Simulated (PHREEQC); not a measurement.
PHREEQC input (Pitzer model, pitzer.dat):

```
SOLUTION 1
  temp 55
  units mol/kgw
  pH 7 charge
END
SELECTED_OUTPUT 1
  -reset false
  -pH true
  -pe true
  -ionic_strength true
  -water true
  -totals Ba S
  -molalities H+ Ba+2 SO4-2 OH- HSO4-
  -equilibrium_phases Barite
PRINT
  -reset false
USE solution 1
REACTION_TEMPERATURE 1
  0 6.7 13.3 20 26.7 33.3 40 46.7 53.3 60 66.7 73.3 80 86.7 93.3 100
EQUILIBRIUM_PHASES 1
  Barite 0 30
END
```

Selected output (columns that matter, 14 of 16 rows; T (°C) added in front):

```
T (°C)	pH	mu	Ba	S	m_H+	m_Ba+2	m_SO4-2	m_OH-
0	7.4694	3.6055e-05	9.0053e-06	9.0053e-06	3.4169e-08	9.0053e-06	9.0052e-06	3.4184e-08
6.7	7.3307	3.9543e-05	9.8739e-06	9.8739e-06	4.7043e-08	9.8739e-06	9.8738e-06	4.7069e-08
13.3	7.2033	4.3102e-05	1.076e-05	1.076e-05	6.3105e-08	1.076e-05	1.076e-05	6.3151e-08
20	7.0826	4.6798e-05	1.1679e-05	1.1679e-05	8.3364e-08	1.1679e-05	1.1678e-05	8.3443e-08
33.3	6.8659	5.4181e-05	1.3511e-05	1.3511e-05	1.374e-07	1.3511e-05	1.3511e-05	1.3762e-07
40	6.7672	5.781e-05	1.4409e-05	1.4409e-05	1.7252e-07	1.4409e-05	1.4409e-05	1.7288e-07
46.7	6.6749	6.1298e-05	1.5271e-05	1.5271e-05	2.1349e-07	1.5271e-05	1.5271e-05	2.1405e-07
53.3	6.5897	6.4534e-05	1.6069e-05	1.6069e-05	2.5987e-07	1.6069e-05	1.6068e-05	2.6074e-07
60	6.5086	6.7557e-05	1.6811e-05	1.6811e-05	3.1329e-07	1.6811e-05	1.681e-05	3.1463e-07
66.7	6.4328	7.0257e-05	1.7472e-05	1.7472e-05	3.7321e-07	1.7472e-05	1.747e-05	3.7526e-07
80	6.2964	7.446e-05	1.8488e-05	1.8488e-05	5.1131e-07	1.8488e-05	1.8484e-05	5.158e-07
86.7	6.2342	7.591e-05	1.8832e-05	1.8832e-05	5.9012e-07	1.8832e-05	1.8825e-05	5.9666e-07
93.3	6.1771	7.6862e-05	1.905e-05	1.905e-05	6.733e-07	1.905e-05	1.904e-05	6.8265e-07
100	6.123	7.7328e-05	1.9145e-05	1.9145e-05	7.6281e-07	1.9145e-05	1.9131e-05	7.7606e-07
```

At this temperature some constants are extrapolated from 25 °C, and those without enthalpy data are left unchanged.
